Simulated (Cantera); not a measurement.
**Thermodynamics of abatement and gas-phase synthesis, feed SF6 + H2O**

Charge: 1 mol SF6, 0.22 mol H2O, at 1.00 bar.

These are equilibrium values from Cantera (NASA tables, ideal gas, pure condensed phases), not measurements of a reactor. Candidate condensed phases: H2O, H2SO4, S; 43 gas species. The tables' values for SOF2, SF5, SF3 are old estimates; treat these amounts as uncertain. Equilibrium is a limit: real reactors are often held back by kinetics, nucleation or transport.

```tsv
T (K)	x SF6	x HF	x F	x SF4	x SO2F2	x O2	x SOF2	x SF5
1425	0.593	0.299	0.0150	0.0171	0.0682	0.00573	0.00171	0.000318
1450	0.585	0.297	0.0208	0.0215	0.0665	0.00670	0.00210	0.000400
1475	0.575	0.294	0.0285	0.0269	0.0646	0.00771	0.00256	0.000500
1500	0.562	0.291	0.0385	0.0334	0.0625	0.00873	0.00311	0.000618
1525	0.546	0.287	0.0514	0.0411	0.0601	0.00972	0.00374	0.000756
1550	0.527	0.282	0.0676	0.0503	0.0575	0.0106	0.00448	0.000914
1575	0.503	0.275	0.0877	0.0610	0.0547	0.0114	0.00534	0.00109
1600	0.475	0.267	0.112	0.0735	0.0516	0.0120	0.00633	0.00129
1625	0.441	0.258	0.142	0.0877	0.0484	0.0124	0.00747	0.00150
```
x: gas mole fraction; nothing condenses.

From 1425 K to 1625 K nothing is condensed.
